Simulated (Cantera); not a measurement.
An adiabatic, constant-pressure homogeneous reactor starts with C₂H₄ : O₂ : N₂ = 1 : 1.43 : 5.37 (molar parts), at 1075 K and 1500 Torr.

Model: GRI-Mech 3.0 (53 species, 325 reactions), integrated in Cantera. GRI-Mech 3.0 was tuned for natural gas; its chemistry of ethylene as a main component is partial and can be far from experiment.

Problem. Predict: time of steepest temperature rise; temperature at 7.00 s; equilibrium temperature; x(O₂) at 7.00 s; x(H₂O) at 7.00 s; x(CO) at 7.00 s; x(NO) at 7.00 s; x(CH₂O) at 7.00 s.

Solution. 
- time of steepest temperature rise: 28.1 ms
- temperature at 7.00 s: 2444 K
- equilibrium temperature: 2444 K
- x(O₂) at 7.00 s: 2.99e-6 (gas-phase equilibrium 2.99e-6)
- x(H₂O) at 7.00 s: 0.0735 (gas-phase equilibrium 0.0735)
- x(CO) at 7.00 s: 0.195 (gas-phase equilibrium 0.195)
- x(NO) at 7.00 s: 6.70e-5 (gas-phase equilibrium 6.70e-5)
- x(CH₂O) at 7.00 s: 2.14e-8 (gas-phase equilibrium 2.14e-8)
